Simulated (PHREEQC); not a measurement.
Part of a PHREEQC output (ion-association model, phreeqc.dat) (species under 1e-09 mol/kgw left out):

```
Initial solution 1.

-----------------------------Solution composition------------------------------

	Elements           Molality       Moles

	C(4)              3.100e-02   3.100e-02
	Na                3.230e-02   3.230e-02
	S(6)              6.500e-04   6.500e-04

----------------------------Description of solution----------------------------

                                       pH  =   7.752      Charge balance
                                       pe  =   4.000
    Specific Conductance (µS/cm,  85°C)  = 6963
                        Density (g/cm³)  =   0.97046
                               Volume (L)  =   1.03321
                        Activity of water  =   0.999
                 Ionic strength (mol/kgw)  =   3.204e-02
                       Mass of water (kg)  =   1.000e+00
                 Total alkalinity (eq/kg)  =   3.100e-02
                       Total CO2 (mol/kg)  =   3.100e-02
                       Temperature (°C)  =  85.00
                  Electrical balance (eq)  =  -1.175e-16
 Percent error, 100*(Cat-|An|)/(Cat+|An|)  =  -0.00
                               Iterations  =   7
                                  Total H  = 1.110415e+02
                                  Total O  = 5.560087e+01

----------------------------Distribution of species----------------------------

                                               Log       Log       Log    mole V
   Species          Molality    Activity  Molality  Activity     Gamma  cm³/mol

   OH-             2.201e-05   1.808e-05    -4.657    -4.743    -0.085     -4.63
   H+              2.064e-08   1.769e-08    -7.685    -7.752    -0.067      0.00
   H2O             5.551e+01   9.989e-01     1.744    -0.000     0.000     18.60
C(4)          3.100e-02
   HCO3-           2.883e-02   2.410e-02    -1.540    -1.618    -0.078     25.65
   CO2             9.638e-04   9.709e-04    -3.016    -3.013     0.003     37.74
   NaCO3-          7.345e-04   6.078e-04    -3.134    -3.216    -0.082     -0.95
   NaHCO3          2.633e-04   2.652e-04    -3.580    -3.576     0.003      1.80
   CO3-2           2.075e-04   1.012e-04    -3.683    -3.995    -0.312     -9.29
   (CO2)2          7.038e-08   7.090e-08    -7.153    -7.149     0.003     75.48
Na            3.230e-02
   Na+             3.124e-02   2.597e-02    -1.505    -1.586    -0.080      0.36
   NaCO3-          7.345e-04   6.078e-04    -3.134    -3.216    -0.082     -0.95
   NaHCO3          2.633e-04   2.652e-04    -3.580    -3.576     0.003      1.80
   NaSO4-          6.048e-05   5.055e-05    -4.218    -4.296    -0.078      9.86
S(6)          6.500e-04
   SO4-2           5.895e-04   2.830e-04    -3.230    -3.548    -0.319     15.51
   NaSO4-          6.048e-05   5.055e-05    -4.218    -4.296    -0.078      9.86
   HSO4-           2.784e-09   2.304e-09    -8.555    -8.638    -0.082     41.41

------------------------------Saturation indices-------------------------------

  Phase               SI** log IAP   log K(358 K,   1 atm)

  CO2(g)           -1.09     -3.01   -1.92  CO2
  H2(g)           -23.75    -26.87   -3.12  H2
  H2O(g)           -0.25     -0.00    0.25  H2O
  O2(g)           -19.41    -22.52   -3.11  O2

**For a gas, SI = log10(fugacity). Fugacity = pressure * phi / 1 atm.
  For ideal gases, phi = 1.
```

Problem. What share of the Na does its main species hold, and what mean charge does dissolved Na carry?

Solution. Na+ holds 97 % of the Na; over all its species the charge per Na is 0.94.

This is a speciation only: nothing precipitates in the calculation. Species that the database lacks are ignored. Away from 25 °C the constants follow the database's enthalpies or fits; those with neither stay at their 25 °C values. Rows of some solids may be left out of the saturation table. The pe isn't typed and stays at its default of 4, so the indices of metals, sulfur and redox gases mean little. Solids whose constants lack an enthalpy keep their 25 °C log K in the table.
